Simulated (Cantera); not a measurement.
Source: NASA polynomial tables (part measured, part estimated), evaluated in Cantera. Values are per mole of reaction as written; species without (g) are pure solids or liquids, kept so even where they would boil at 1 bar.

Between 650 and 750 K, where is each reaction favourable under standard conditions?
- 2 NH₄Cl + Mg(g) ⇌ 2 NH₃(g) + H₂(g) + MgCl₂(g)
- Mg(g) + 2 NH₄Cl ⇌ MgCl₂ + 8 H(g) + N₂(g)


- 2 NH₄Cl + Mg(g) ⇌ 2 NH₃(g) + H₂(g) + MgCl₂(g): ΔG° is -287 kJ at 650 K and -327 kJ at 750 K; it stays negative (K > 1). ΔH° is -32 kJ and ΔS° 393 J/K at 750 K.
- Mg(g) + 2 NH₄Cl ⇌ MgCl₂ + 8 H(g) + N₂(g): ΔG° is 1020 kJ at 650 K and 931 kJ at 750 K; it stays positive (K < 1). ΔH° is 1600 kJ and ΔS° 892 J/K at 750 K.
